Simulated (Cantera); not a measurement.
A perfectly stirred reactor is fed with C₂H₆ : O₂ : N₂ = 1 : 7.95 : 29.9 (molar parts), equivalence ratio 0.44, at 9.28 atm; it is adiabatic with a 575 K inlet, and is followed from long to short residence time, starting on the burning branch (τ in s: 0.039, 0.014, 0.0051, 0.0019, 0.00068, 0.00025, 9e-05, 3.3e-05, 1.2e-05, 4.3e-06).

Model: GRI-Mech 3.0 (53 species, 325 reactions), integrated in Cantera.

Problem. What does this change do: 1.4 parts H2O added?

Solution. 
```
quantity                                                                        before                                after
------------------------------------------------  ------------------------------------  -----------------------------------
blow-out, bracketed by the residence times tried  burning at 0.680 ms, out at 0.250 ms  burning at 1.90 ms, out at 0.680 ms
x(C₂H₆) at τ = 39.0 ms                                                         2.53e-6                              3.08e-6
x(O₂) at τ = 39.0 ms                                                             0.113                                0.109
x(CH₂) at τ = 39.0 ms                                                          1.23e-9                             9.65e-10
x(CH₄) at τ = 39.0 ms                                                          2.00e-7                              2.56e-7
x(NO) at τ = 39.0 ms                                                           2.49e-6                              1.05e-6
x(C₂H₆) at τ = 0.250 ms                                                         0.0257                               0.0248
x(O₂) at τ = 0.250 ms                                                            0.205                                0.198
x(CH₂) at τ = 0.250 ms                                                          <1e-12                               <1e-12
x(CH₄) at τ = 0.250 ms                                                          <1e-12                               <1e-12
x(NO) at τ = 0.250 ms                                                           <1e-12                               <1e-12
```

Problem. What does this change do: inlet temperature 575 to 500 K?

Solution. 
| quantity | before | after |
|---|---|---|
| blow-out, bracketed by the residence times tried | burning at 0.680 ms, out at 0.250 ms | burning at 1.90 ms, out at 0.680 ms |
| x(C₂H₆) at τ = 39.0 ms | 2.53e-6 | 3.79e-6 |
| x(O₂) at τ = 39.0 ms | 0.113 | 0.113 |
| x(CH₂) at τ = 39.0 ms | 1.23e-9 | 9.74e-10 |
| x(CH₄) at τ = 39.0 ms | 2.00e-7 | 2.51e-7 |
| x(NO) at τ = 39.0 ms | 2.49e-6 | 1.46e-6 |
| x(C₂H₆) at τ = 0.250 ms | 0.0257 | 0.0257 |
| x(O₂) at τ = 0.250 ms | 0.205 | 0.205 |
| x(CH₂) at τ = 0.250 ms | <1e-12 | <1e-12 |
| x(CH₄) at τ = 0.250 ms | <1e-12 | <1e-12 |
| x(NO) at τ = 0.250 ms | <1e-12 | <1e-12 |

Problem. What does this change do: pressure from 9.28 atm to 0.898 atm?

Solution. 
| quantity | before | after |
|---|---|---|
| blow-out, bracketed by the residence times tried | burning at 0.680 ms, out at 0.250 ms | burning at 0.680 ms, out at 0.250 ms |
| x(C₂H₆) at τ = 39.0 ms | 2.53e-6 | 4.14e-6 |
| x(O₂) at τ = 39.0 ms | 0.113 | 0.113 |
| x(CH₂) at τ = 39.0 ms | 1.23e-9 | 1.94e-8 |
| x(CH₄) at τ = 39.0 ms | 2.00e-7 | 1.80e-7 |
| x(NO) at τ = 39.0 ms | 2.49e-6 | 4.93e-6 |
| x(C₂H₆) at τ = 0.250 ms | 0.0257 | 0.0257 |
| x(O₂) at τ = 0.250 ms | 0.205 | 0.205 |
| x(CH₂) at τ = 0.250 ms | <1e-12 | <1e-12 |
| x(CH₄) at τ = 0.250 ms | <1e-12 | <1e-12 |
| x(NO) at τ = 0.250 ms | <1e-12 | <1e-12 |
